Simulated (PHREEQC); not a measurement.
2.6 mol of Quartz (SiO2) reacts with 1 kg of water at 40 °C by the database's rate law, with 46 m² per mol, salt factor 1. Oxygen alone is held at its pressure in air (log pO2 = -0.68). The system is closed to CO2. No other solid was allowed to form.

Base run: PHREEQC, ion-association model, phreeqc.dat. Each further column changes one thing. The table gives pH.

```
time (s)  base  surface area ten times larger  temperature from 40 to 55 °C
--------  ----  -----------------------------  ----------------------------
125000    6.76                           6.74                          6.56
375000    6.76                           6.70                          6.54
625000    6.75                           6.67                          6.53
875000    6.75                           6.65                          6.52
1250000   6.74                           6.63                          6.50
1500000   6.73                           6.62                          6.49
1750000   6.73                           6.61                          6.49
2000000   6.73                           6.61                          6.48
```

At this temperature some constants are extrapolated from 25 °C, and those without enthalpy data are left unchanged.
